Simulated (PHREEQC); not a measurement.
PHREEQC input (Pitzer model, pitzer.dat):

```
SOLUTION 1
  temp 65
  units mmol/kgw
  pH 7 charge
  S(6) 7.78
  Fe 7
  Mg 0.54
  Cl 7
  Na 7
END
```

Output (species under 1e-12 mol/kgw left out):

```
Initial solution 1.

-----------------------------Solution composition------------------------------

	Elements           Molality       Moles

	Cl                7.000e-03   7.000e-03
	Fe                7.000e-03   7.000e-03
	Mg                5.400e-04   5.400e-04
	Na                7.000e-03   7.000e-03
	S(6)              7.780e-03   7.780e-03

----------------------------Description of solution----------------------------

                                       pH  =   3.681      Charge balance
                                       pe  =   4.000
    Specific Conductance (µS/cm,  65°C)  = 4964
                        Density (g/cm³)  =   0.98197
                               Volume (L)  =   1.01995
                        Activity of water  =   1.000
                 Ionic strength (mol/kgw)  =   3.743e-02
                       Mass of water (kg)  =   1.000e+00
                 Total alkalinity (eq/kg)  =  -4.800e-04
                       Temperature (°C)  =  65.00
                  Electrical balance (eq)  =   1.305e-13
 Percent error, 100*(Cat-|An|)/(Cat+|An|)  =   0.00
                               Iterations  =  14
                         Gamma iterations  =   3
                      Osmotic coefficient  =   0.83239
                         Density of water  =   0.98054
                                  Total H  = 1.110129e+02
                                  Total O  = 5.553734e+01

----------------------------Distribution of species----------------------------

                                                    MacInnes  MacInnes
                                MacInnes       Log       Log       Log    mole V
   Species          Molality    Activity  Molality  Activity     Gamma  cm³/mol

   H+              2.545e-04   2.087e-04    -3.594    -3.681    -0.086      0.00
   OH-             7.499e-10   6.020e-10    -9.125    -9.220    -0.095     -3.82
   H2O             5.551e+01   9.996e-01     1.744    -0.000     0.000     18.37
Cl            7.000e-03
   Cl-             7.000e-03   5.762e-03    -2.155    -2.239    -0.084     18.14
Fe            7.000e-03
   Fe+2            7.000e-03   2.840e-03    -2.155    -2.547    -0.392    -20.10
Mg            5.400e-04
   Mg+2            5.400e-04   2.174e-04    -3.268    -3.663    -0.395    -22.77
   MgOH+           4.242e-11   3.512e-11   -10.372   -10.454    -0.082     (0)
Na            7.000e-03
   Na+             7.000e-03   5.813e-03    -2.155    -2.236    -0.081      0.05
S(6)          7.780e-03
   SO4-2           7.555e-03   2.933e-03    -2.122    -2.533    -0.411     16.30
   HSO4-           2.255e-04   1.898e-04    -3.647    -3.722    -0.075     41.61

------------------------------Saturation indices-------------------------------

  Phase               SI** log IAP   log K(338 K,   1 atm)

  Bischofite      -12.24     -8.14    4.10  MgCl2:6H2O
  Brucite         -11.64    -22.10  -10.46  Mg(OH)2
  Epsomite         -4.57     -6.20   -1.63  MgSO4:7H2O
  H2O(g)           -0.61     -0.00    0.61  H2O
  Halite           -6.09     -4.48    1.62  NaCl
  Hexahydrite      -4.52     -6.20   -1.68  MgSO4:6H2O
  Kieserite        -5.07     -6.20   -1.12  MgSO4:H2O
  Leonhardite      -5.31     -6.20   -0.89  MgSO4:4H2O
  MgCl2_2H2O      -19.76     -8.14   11.62  MgCl2:2H2O
  MgCl2_4H2O      -14.32     -8.14    6.17  MgCl2:4H2O
  Mirabilite       -6.99     -7.01   -0.02  Na2SO4:10H2O
  Pentahydrite     -4.91     -6.20   -1.28  MgSO4:5H2O
  Thenardite       -6.50     -7.00   -0.50  Na2SO4

**For a gas, SI = log10(fugacity). Fugacity = pressure * phi / 1 atm.
  For ideal gases, phi = 1.
```

This is a speciation only: nothing precipitates in the calculation. At this temperature some constants are extrapolated from 25 °C, and those without enthalpy data are left unchanged. Rows of some solids may be left out of the saturation table. The pe isn't typed and stays at its default of 4, so the indices of metals, sulfur and redox gases mean little. Solids whose constants lack an enthalpy keep their 25 °C log K in the table.
